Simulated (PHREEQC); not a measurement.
Synthetic water in mg/kgw, 25 °C, pH 3.56, pe 11:

| constituent | mg/kgw |
|---|---|
| Na | 201 |
| K | 123 |
| Ca | 411 |
| Mg | 519 |
| Cl | 337 |
| S(6) as SO4 | 5900 |
| Zn | 33.4 |
| Fe(3) | 1270 |
| Mn(2) | 6.76 |
| Cu(2) | 5.7 |
| Ba | 2.75 |

Valence states are taken as typed.

Computed with PHREEQC (ion-association model, phreeqc.dat).

Task: The ionic strength comes out as 0.184 mol/kgw. What activity coefficients do Na+, Cu+2, SO4-2, Ba+2, FeCl+2 get?

Result: Na+ 0.75, Cu+2 0.33, SO4-2 0.30, Ba+2 0.29, FeCl+2 0.31.

No solid was allowed to form. The solution is supersaturated, for example in Jarosite-K, Barite, so a real one may precipitate; this is no full list.
